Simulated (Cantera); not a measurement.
An adiabatic, constant-volume homogeneous reactor starts with C2H4 : O2 : N2 : CO2 = 1 : 2 : 7.52 : 0.45 (molar parts), at 1025 K and 0.454 atm. Integrator tolerance rtol = 1e-08.

Model: GRI-Mech 3.0 (53 species, 325 reactions), integrated in Cantera. GRI-Mech 3.0 was tuned for natural gas; its chemistry of ethylene as a main component is partial and can be far from experiment.

### Question
What does this change do: initial temperature 1025 to 1573 K?

### Answer
| quantity | before | after |
|---|---|---|
| temperature at 0.100 s | 1025 K | 2937 K |
| equilibrium temperature | 2796 K | 2937 K |
| x(C2H4) at 0.100 s | 0.0912 (gas-phase equilibrium <1e-12) | <1e-12 (gas-phase equilibrium <1e-12) |
| x(O2) at 0.100 s | 0.182 (gas-phase equilibrium 0.00320) | 0.00771 (gas-phase equilibrium 0.00771) |
| x(CO2) at 0.100 s | 0.0410 (gas-phase equilibrium 0.0618) | 0.0486 (gas-phase equilibrium 0.0486) |
| x(HCO) at 0.100 s | 9.13e-12 (gas-phase equilibrium 2.46e-7) | 3.12e-7 (gas-phase equilibrium 3.12e-7) |
| x(H2O2) at 0.100 s | 1.59e-8 (gas-phase equilibrium 9.53e-8) | 1.32e-7 (gas-phase equilibrium 1.32e-7) |
| x(CH2O) at 0.100 s | 3.31e-7 (gas-phase equilibrium 2.89e-9) | 2.35e-9 (gas-phase equilibrium 2.35e-9) |
| x(H2) at 0.100 s | 3.58e-7 (gas-phase equilibrium 0.0370) | 0.0403 (gas-phase equilibrium 0.0403) |
| time of steepest temperature rise | not reached | 47.6 µs |
